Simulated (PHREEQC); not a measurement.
Dissolve 1.3 mmol/kgw NaOH and 6 mmol/kgw Na2SiO3 at 25 °C. Closed to the air; pH follows from the charge balance.

Computed with PHREEQC (ion-association model, phreeqc.dat).

Task: Give the saturation index SI = log(IAP/K) of Chalcedony (SiO2), SiO2(a) (SiO2), Quartz (SiO2), before anything precipitates. Which could form?

Result: Chalcedony -0.71; SiO2(a) -1.55; Quartz -0.28. All of them are undersaturated. (pH 11.79.)
